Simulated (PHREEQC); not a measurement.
0.022 g of hydrous ferric oxide (600 m²/g; 0.2 weak and 0.005 strong sites per Fe, Dzombak-Morel constants, diffuse double layer) in 1 kg of water with 0.1 mol/kgw of an inert sodium salt and 1.2e-06 mol NaF, 0.00016 mol MgCl2 and 8.1e-05 mol CuSO4, at 25 °C; the pH is set by adding NaOH or the inert anion's acid. Oxygen alone is held at its pressure in air (log pO2 = -0.68). No CO2 enters from the air. Nothing may precipitate in this run.

The series has 13 steps of pH, from 3 to 11.

Computed with PHREEQC (ion-association model, wateq4f.dat).

### Question
At which pH does the surface charge pass through zero?

### Answer
Near pH 10.9.

Along this series the solution becomes supersaturated in solids that the run did not let form, among them Brucite, Cu(OH)2, Brochantite, Atacamite. The database's constant for dissolved Cu(OH)2 is higher than later reviews accept. The oxide is taken as insoluble; below pH 4 it would dissolve.
